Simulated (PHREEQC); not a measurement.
Solution (80 °C): 0.00042 mol Ag2SO4, 3.8e-05 mol KBr and 0.0099 mol Zn(NO3)2 per kg of water. It is in equilibrium with CO2 at log p = -3.4 (atm). Otherwise closed; pH follows from the charge balance.

The numbers come from PHREEQC with the ion-association model, wateq4f.dat.

### Question
Give the saturation index SI = log(IAP/K) of Zincite(c) (ZnO), Goslarite (ZnSO4:7H2O), before anything precipitates. Which could form?

### Answer
Zincite(c) -1.22; Goslarite -4.67. All of them are undersaturated. (pH 4.87.)

Constants without temperature data keep their 25 °C values here.

A positive SI says that a solid can form, not how fast.
